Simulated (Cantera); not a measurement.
An adiabatic, constant-pressure homogeneous reactor starts with C2H4 : O2 : N2 = 1 : 1.3 : 11.2 (molar parts), at 1273 K and 15000 Torr. Integrator tolerance rtol = 1e-08.

Computed with Cantera and GRI-Mech 3.0 (53 species, 325 reactions). GRI-Mech 3.0 was tuned for natural gas; its chemistry of ethylene as a main component is partial and can be far from experiment. The pressure lies above the range GRI-Mech 3.0 was tuned for (to about 10 atm).

```tsv
quantity	before	after
time of steepest temperature rise	0.230 ms	0.851 µs
temperature at 5.00 s	2043 K	2563 K
equilibrium temperature	2043 K	2563 K
x(C2H4) at 5.00 s	<1e-12 (gas-phase equilibrium <1e-12)	<1e-12 (gas-phase equilibrium <1e-12)
x(O2) at 5.00 s	7.76e-10 (gas-phase equilibrium 7.76e-10)	3.65e-7 (gas-phase equilibrium 3.65e-7)
x(CO2) at 5.00 s	0.00815 (gas-phase equilibrium 0.00815)	0.00657 (gas-phase equilibrium 0.00657)
x(HCO) at 5.00 s	1.23e-7 (gas-phase equilibrium 1.23e-7)	7.50e-7 (gas-phase equilibrium 7.50e-7)
x(HCN) at 5.00 s	4.90e-6 (gas-phase equilibrium 4.69e-6)	4.15e-6 (gas-phase equilibrium 4.15e-6)
x(NO) at 5.00 s	5.29e-7 (gas-phase equilibrium 5.07e-7)	3.27e-5 (gas-phase equilibrium 3.27e-5)
```

**Question.** What was changed between the two runs?
(A) initial temperature 1273 to 1823 K
(B) initial temperature 1273 to 1475 K
(C) pressure from 15000 Torr to 3750 Torr
(D) constant volume in place of constant pressure

**Answer.** A, initial temperature 1273 to 1823 K
